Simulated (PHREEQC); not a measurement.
Model water analysis in mg/kgw, 19 °C, pH 8.29, pe 10: Na 37.2; K 5.26; Ca 30.3; Mg 26.1; Cl 40.4; S(6) as SO4 48; Alkalinity as HCO3 189; Ba 2.75; Pb 4.18; Sr 3.37; Zn 3.2.

Na is adjusted to close the charge balance.
Valence states are taken as typed.

Model: ion-association model, phreeqc.dat, run in PHREEQC.

This is a speciation only: nothing precipitates in the calculation.

Order these Zn species by the share of Zn that they hold, largest first: ZnHCO3+, Zn(OH)2, ZnCO3, Zn(CO3)2-2, Zn+2.

ZnCO3 (45 %), Zn(CO3)2-2 (28 %), Zn+2 (15 %), Zn(OH)2 (5.2 %), ZnHCO3+ (3.9 %)

The pH is 8.29 and the ionic strength 0.00710 mol/kgw. Saturation is exceeded, for instance for Barite, Cerussite; the values hold only as long as no solid forms. Species that the database lacks are ignored. The database's zinc carbonate complexes are estimates, stronger than later reviews accept.
